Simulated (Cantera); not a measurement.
A closed system holds: 1 mol Si, 0.6 mol Br2, a varied amount of H2, at 1098.15 K and 0.0100 bar.

Method: chemical equilibrium by Gibbs-energy minimisation in Cantera with the NASA 1993 tables (ideal gas, pure condensed phases). Candidate condensed phases: Br2, Si; 19 gas species. The numbers say what is thermodynamically allowed, not how fast it happens.

Question: What share of the Si ends up in condensed phases as a function of n(H2) (mol), at 0.23, 0.47, 0.95, 1.9, 3.9, 8, 16?

Answer: 
```csv
n(H2) (mol),Si condensed (%),as
0.23,69.7,Si(s)
0.47,70.3,Si(s)
0.95,71.5,Si(s)
1.9,73.4,Si(s)
3.9,76.9,Si(s)
8,82.1,Si(s)
16,88.5,Si(s)
```
